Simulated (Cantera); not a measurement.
Charge: 1 mol Si, a varied amount of H₂O, 950 mol H₂, equilibrated at 0.210 bar.

These are equilibrium values from Cantera (NASA tables, ideal gas, pure condensed phases), not measurements of a reactor. Candidate condensed phases: H₂O, Si, SiO₂; 18 gas species. Mutual solubility and eutectic melting of coexisting phases are not modelled. The tables hold silica as quartz up to 1696 K and as liquid above; real silica turns to tridymite and cristobalite and melts near 1996 K. Gases not in the tables: Si(OH)₄. Rates play no part.

Stable condensed phases, one row left out:

```
T in °C \ n(H₂O) in mol
          0.4 0.47 0.55 0.65 0.76  0.9  1.1  1.2  1.5  1.7    2  2.4
   1575     A    A    A    A    A    A    B    B    B    B    B    B
   1375     A    A    A    A    A    A    B    B    C    C    C    C
   1275     A    A    A    A    A    A    C    C    C    C    C    C
   1175     A    A    A    A    A    D    D    C    C    C    C    C
   1075     D    D    D    D    D    D    D    D    D    D    C    C
    975     D    D    D    D    D    D    D    D    D    D    C    C
    875     D    D    D    D    D    D    D    D    D    D    C    C
    775     D    D    D    D    D    D    D    D    D    D    C    C
    675     D    D    D    D    D    D    D    D    D    D    C    C
```

A: Si; B: gas only; C: SiO₂; D: Si + SiO₂.

**Question.** Give the row for 1475 °C.

**Answer.** 0.4: Si; 0.47: Si; 0.55: Si; 0.65: Si; 0.76: Si; 0.9: Si; 1.1: gas only; 1.2: gas only; 1.5: gas only; 1.7: gas only; 2: gas only; 2.4: gas only.
